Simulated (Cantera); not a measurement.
An adiabatic, constant-pressure homogeneous reactor starts with C₂H₄ : O₂ : N₂ = 1 : 3.3 : 12.4 (molar parts), at 1300 K and 1800000 Pa. Integrator tolerance rtol = 1e-08.

Detailed kinetics in Cantera: GRI-Mech 3.0 (53 species, 325 reactions). GRI-Mech 3.0 was tuned for natural gas; its chemistry of ethylene as a main component is partial and can be far from experiment. The pressure lies above the range GRI-Mech 3.0 was tuned for (to about 10 atm).

Question: What does this change do: pressure from 1800000 Pa to 890000 Pa?

Answer: 
```tsv
quantity	before	after
time of steepest temperature rise	0.122 ms	94.5 µs
temperature at 0.300 s	2894 K	2853 K
equilibrium temperature	2894 K	2853 K
x(C₂H₄) at 0.300 s	<1e-12 (gas-phase equilibrium <1e-12)	<1e-12 (gas-phase equilibrium <1e-12)
x(O₂) at 0.300 s	0.0241 (gas-phase equilibrium 0.0241)	0.0258 (gas-phase equilibrium 0.0258)
x(CH₂) at 0.300 s	<1e-12 (gas-phase equilibrium <1e-12)	<1e-12 (gas-phase equilibrium <1e-12)
x(N₂O) at 0.300 s	3.09e-6 (gas-phase equilibrium 3.09e-6)	2.12e-6 (gas-phase equilibrium 2.12e-6)
x(H₂) at 0.300 s	0.00498 (gas-phase equilibrium 0.00498)	0.00575 (gas-phase equilibrium 0.00575)
x(NO) at 0.300 s	0.0136 (gas-phase equilibrium 0.0136)	0.0133 (gas-phase equilibrium 0.0133)
x(H₂O) at 0.300 s	0.105 (gas-phase equilibrium 0.105)	0.103 (gas-phase equilibrium 0.103)
```
